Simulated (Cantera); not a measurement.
An adiabatic, constant-volume homogeneous reactor starts with C₂H₄ : O₂ : N₂ = 1 : 6.12 : 23 (molar parts), equivalence ratio 0.49, at 1100 K and 0.987 atm. Integrator tolerance rtol = 1e-08.

Detailed kinetics in Cantera: GRI-Mech 3.0 (53 species, 325 reactions). GRI-Mech 3.0 was tuned for natural gas; its chemistry of ethylene as a main component is partial and can be far from experiment.

```
quantity                                                              before                                      after
---------------------------------  -----------------------------------------  -----------------------------------------
time of steepest temperature rise                                    4.42 ms                                    4.48 ms
temperature at 0.100 s                                                2442 K                                     2221 K
equilibrium temperature                                               2442 K                                     2210 K
x(C₂H₄) at 0.100 s                     <1e-12 (gas-phase equilibrium <1e-12)      <1e-12 (gas-phase equilibrium <1e-12)
x(O₂) at 0.100 s                       0.0957 (gas-phase equilibrium 0.0957)       0.101 (gas-phase equilibrium 0.0985)
x(NO₂) at 0.100 s                    1.31e-5 (gas-phase equilibrium 1.31e-5)    2.81e-6 (gas-phase equilibrium 7.48e-6)
x(H₂) at 0.100 s                   0.000603 (gas-phase equilibrium 0.000603)  0.000263 (gas-phase equilibrium 0.000250)
x(C₂H) at 0.100 s                      <1e-12 (gas-phase equilibrium <1e-12)      <1e-12 (gas-phase equilibrium <1e-12)
```

Question: Name the change that produced these shifts.
A. constant pressure in place of constant volume
B. initial temperature 1100 to 1773 K
C. initial temperature 1100 to 1725 K
D. pressure from 0.987 atm to 7.90 atm

Answer: A, constant pressure in place of constant volume
